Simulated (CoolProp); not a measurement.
A single-stage vapour-compression cycle with the fluid: evaporating at 225.15 K (dew point), condensing at 279.15 K (bubble point), superheat 10 K, subcooling 8 K, compressor efficiency 0.8, no pressure losses. The same conditions are run with several fluids, on thermodynamics alone (safety and materials aside).

Model: reference Helmholtz-energy equation of state of each fluid (hydrogen sulfide: Lemmon 2006; hydrogen chloride: Thol 2018; R152A: Outcalt 1996; R22: Kamei 1995; R1123: Akasaka 2020; carbonyl sulfide: Lemmon 2006), in CoolProp.

| fluid | cooling COP | pressure ratio | discharge temperature (K) | refrigerating effect (kJ/kg) | volumetric capacity (kJ/m³) |
|---|---|---|---|---|---|
| hydrogen sulfide | 2.66 | 6.74 | 407.4 | 448 | 1470 |
| hydrogen chloride | 2.48 | 5.30 | 406.2 | 325 | 3740 |
| R152A | 2.84 | 10.6 | 340.3 | 284 | 300 |
| R22 | 2.79 | 8.43 | 349.2 | 193 | 623 |
| R1123 | 2.68 | 6.73 | 321.0 | 160 | 1350 |
| carbonyl sulfide | 2.75 | 6.92 | 375.9 | 258 | 910 |
